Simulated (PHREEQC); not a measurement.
PHREEQC input (ion-association model, wateq4f.dat):

```
SOLUTION 1
  temp 25
  units mol/kgw
  pH 7 charge
  Cl 0.412518
  Cd 0.0062
  Cu(2) 5.9e-05
  Na 0.27
END
```

Output:

```
Initial solution 1.

-----------------------------Solution composition------------------------------

	Elements           Molality       Moles

	Cd                6.200e-03   6.200e-03
	Cl                4.125e-01   4.125e-01
	Cu(2)             5.900e-05   5.900e-05
	Na                2.700e-01   2.700e-01

----------------------------Description of solution----------------------------

                                       pH  =   0.999      Charge balance
                                       pe  =   4.000
                        Activity of water  =   0.986
                 Ionic strength (mol/kgw)  =   4.041e-01
                       Mass of water (kg)  =   1.000e+00
                 Total alkalinity (eq/kg)  =  -1.300e-01
                       Temperature (°C)  =  25.00
                  Electrical balance (eq)  =   3.897e-17
 Percent error, 100*(Cat-|An|)/(Cat+|An|)  =   0.00
                               Iterations  =  13
                                  Total H  = 1.111424e+02
                                  Total O  = 5.550622e+01

----------------------------Distribution of species----------------------------

                                               Log       Log       Log    mole V
   Species          Molality    Activity  Molality  Activity     Gamma  cm³/mol

   H+              1.300e-01   1.003e-01    -0.886    -0.999    -0.113      0.00
   OH-             1.515e-13   9.843e-14   -12.820   -13.007    -0.187     (0)
   H2O             5.551e+01   9.862e-01     1.744    -0.006     0.000     18.07
Cd            6.200e-03
   CdCl+           3.064e-03   2.238e-03    -2.514    -2.650    -0.136     (0)
   CdCl2           2.258e-03   2.478e-03    -2.646    -2.606     0.040     (0)
   CdCl3-          5.686e-04   4.153e-04    -3.245    -3.382    -0.136     (0)
   Cd+2            3.098e-04   8.822e-05    -3.509    -4.054    -0.546     (0)
   CdOHCl          8.281e-12   9.089e-12   -11.082   -11.042     0.040     (0)
   CdOH+           9.876e-14   7.215e-14   -13.005   -13.142    -0.136     (0)
   Cd2OH+3         5.263e-16   3.117e-17   -15.279   -16.506    -1.227     (0)
   Cd(OH)2         3.471e-23   3.809e-23   -22.460   -22.419     0.040     (0)
   Cd(OH)3-        5.753e-35   4.202e-35   -34.240   -34.377    -0.136     (0)
   Cd(OH)4-2       0.000e+00   0.000e+00   -46.888   -47.434    -0.546     (0)
Cl            4.125e-01
   Cl-             4.032e-01   2.656e-01    -0.394    -0.576    -0.181     (0)
   CdCl+           3.064e-03   2.238e-03    -2.514    -2.650    -0.136     (0)
   CdCl2           2.258e-03   2.478e-03    -2.646    -2.606     0.040     (0)
   CdCl3-          5.686e-04   4.153e-04    -3.245    -3.382    -0.136     (0)
   CuCl+           1.285e-05   8.555e-06    -4.891    -5.068    -0.177     (0)
   CuCl2           1.112e-06   1.220e-06    -5.954    -5.914     0.040     (0)
   CuCl3-          1.728e-09   1.150e-09    -8.763    -8.939    -0.177     (0)
   CdOHCl          8.281e-12   9.089e-12   -11.082   -11.042     0.040     (0)
   CuCl4-2         6.599e-12   1.531e-12   -11.180   -11.815    -0.634     (0)
Cu(2)         5.900e-05
   Cu+2            4.504e-05   1.197e-05    -4.346    -4.922    -0.576     (0)
   CuCl+           1.285e-05   8.555e-06    -4.891    -5.068    -0.177     (0)
   CuCl2           1.112e-06   1.220e-06    -5.954    -5.914     0.040     (0)
   CuCl3-          1.728e-09   1.150e-09    -8.763    -8.939    -0.177     (0)
   CuCl4-2         6.599e-12   1.531e-12   -11.180   -11.815    -0.634     (0)
   CuOH+           1.767e-12   1.176e-12   -11.753   -11.929    -0.177     (0)
   Cu(OH)2         2.202e-17   2.417e-17   -16.657   -16.617     0.040     (0)
   Cu2(OH)2+2      2.127e-18   6.056e-19   -17.672   -18.218    -0.546     (0)
   Cu(OH)3-        1.960e-29   1.432e-29   -28.708   -28.844    -0.136     (0)
   Cu(OH)4-2       0.000e+00   0.000e+00   -40.006   -40.552    -0.546     (0)
H(0)          1.298e-13
   H2              6.490e-14   7.123e-14   -13.188   -13.147     0.040     (0)
Na            2.700e-01
   Na+             2.700e-01   1.928e-01    -0.569    -0.715    -0.146     (0)
O(0)          0.000e+00
   O2              0.000e+00   0.000e+00   -66.138   -66.097     0.040     (0)

------------------------------Saturation indices-------------------------------

  Phase               SI** log IAP   log K(298 K,   1 atm)

  Atacamite       -14.78     -7.44    7.34  Cu2(OH)3Cl
  Cd(gamma)       -25.64    -12.05   13.59  Cd
  Cd(OH)2         -15.72     -2.07   13.65  Cd(OH)2
  Cd(OH)2(a)      -15.80     -2.07   13.73  Cd(OH)2
  CdCl2            -4.53     -5.21   -0.68  CdCl2
  CdCl2:2.5H2O     -3.28     -5.22   -1.94  CdCl2:2.5H2O
  CdCl2:H2O        -3.50     -5.21   -1.71  CdCl2:H2O
  CdMetal         -25.54    -12.05   13.49  Cd
  CdOHCl           -7.16     -3.64    3.52  CdOHCl
  Cu(OH)2         -11.58     -2.94    8.64  Cu(OH)2
  H2(g)           -10.00    -13.15   -3.15  H2
  H2O(g)           -1.52     -0.01    1.51  H2O
  Halite           -2.87     -1.29    1.58  NaCl
  Melanothallite   -9.80     -6.07    3.73  CuCl2
  Monteponite     -15.83     -2.06   13.77  CdO
  O2(g)           -63.21    -66.10   -2.89  O2
  Tenorite        -10.55     -2.93    7.62  CuO

**For a gas, SI = log10(fugacity). Fugacity = pressure * phi / 1 atm.
  For ideal gases, phi = 1.
```

This is a speciation only: nothing precipitates in the calculation. Rows of some solids may be left out of the saturation table. The pe isn't typed and stays at its default of 4, so the indices of metals, sulfur and redox gases mean little.
